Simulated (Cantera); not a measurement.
An adiabatic, constant-volume homogeneous reactor starts with CH4 : O2 : N2 = 1 : 1.18 : 4.42 (molar parts), at 1075 K and 0.464 atm. Integrator tolerance rtol = 1e-08.

Model: GRI-Mech 3.0 (53 species, 325 reactions), integrated in Cantera.

| quantity | before | after |
|---|---|---|
| time of steepest temperature rise | 0.789 s | 0.830 s |
| temperature at 2.00 s | 2621 K | 2338 K |
| equilibrium temperature | 2621 K | 2338 K |
| x(CH4) at 2.00 s | 2.92e-12 (gas-phase equilibrium 3.33e-12) | 1.35e-12 (gas-phase equilibrium 1.53e-12) |
| x(O2) at 2.00 s | 0.000171 (gas-phase equilibrium 0.000171) | 2.78e-5 (gas-phase equilibrium 2.78e-5) |
| x(H2O2) at 2.00 s | 2.05e-8 (gas-phase equilibrium 2.05e-8) | 2.71e-9 (gas-phase equilibrium 2.71e-9) |
| x(CH2CO) at 2.00 s | <1e-12 (gas-phase equilibrium <1e-12) | <1e-12 (gas-phase equilibrium <1e-12) |
| x(CH2O) at 2.00 s | 6.10e-9 (gas-phase equilibrium 6.10e-9) | 2.24e-9 (gas-phase equilibrium 2.24e-9) |

Task: What was changed between the two runs?
(A) CH4 1 to 1.4 parts
(B) pressure from 0.464 atm to 0.257 atm
(C) constant pressure in place of constant volume
(D) initial temperature 1075 to 1775 K

Result: C, constant pressure in place of constant volume
